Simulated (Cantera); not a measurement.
Input: 1 mol Si3N4, a varied amount of CO2, 21 mol H2, 0.072 mol H2O, equilibrated at 75.0 Torr.

Cantera equilibrium calculation (NASA polynomials, part measured and part estimated; ideal gas, pure solids and liquids). Candidate condensed phases: C, C6H6, C7H8, C8H18, H2O, Si, SiC, SiO2, Si2N2O, Si3N4; 151 gas species. Mutual solubility and eutectic melting of coexisting phases are not modelled. The tables hold silica as quartz up to 1696 K and as liquid above; real silica turns to tridymite and cristobalite and melts near 1996 K. Rates play no part.

What condenses at these points (T in K, n(CO2) in mol): (1948, 0.043); (1798, 0.072); (1698, 2.7); (1998, 2.7); (1698, 1.6); (1898, 4.5); (1348, 4.5); (1548, 0.95)?


```csv
T (K),n(CO2) in mol,condensed phases,Si condensed (%)
1948,0.043,Si + SiC,95.5
1798,0.072,Si + SiC + Si2N2O,97.4
1698,2.7,SiO2 + Si2N2O,87.6
1998,2.7,SiC,3.5
1698,1.6,Si2N2O,88.7
1898,4.5,SiO2,50.5
1348,4.5,C + SiO2 + Si2N2O,100.0
1548,0.95,SiC + Si2N2O,99.9
```
